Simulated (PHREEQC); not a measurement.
**Leach liquor (model solution)**

Solution (80 °C): 4.07 mmol/kgw H2SO4, 110 mmol/kgw CuSO4 and 0.094 mmol/kgw MnSO4. Closed to the air; pH follows from the charge balance.

The numbers come from PHREEQC with the ion-association model, wateq4f.dat.

Problem. Give the saturation index SI = log(IAP/K) of Tenorite (CuO), Cu(OH)2 (Cu(OH)2), Chalcanthite (CuSO4:5H2O), before anything precipitates. Which could form?

Solution. Tenorite -1.63; Cu(OH)2 -2.65; Chalcanthite -1.22. All of them are undersaturated. (pH 3.03.)

Constants without temperature data keep their 25 °C values here.
